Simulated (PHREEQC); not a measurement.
**Silver or lead bath: speciation**

Consider water at 75 °C with 0.013 mol/kgw Pb(NO3)2 and 0.0003 mol/kgw NaCl. Closed to the air; pH follows from the charge balance.

Equilibrium calculation in PHREEQC: ion-association model, wateq4f.dat.

### Question
Give the saturation index SI = log(IAP/K) of Pb(OH)2 (Pb(OH)2), Litharge (PbO), Cotunnite (PbCl2), before anything precipitates. Which could form?

### Answer
Pb(OH)2 +0.83; Litharge -3.49; Cotunnite -5.73. Supersaturated: Pb(OH)2. (pH 4.90.)

Constants without temperature data keep their 25 °C values here.
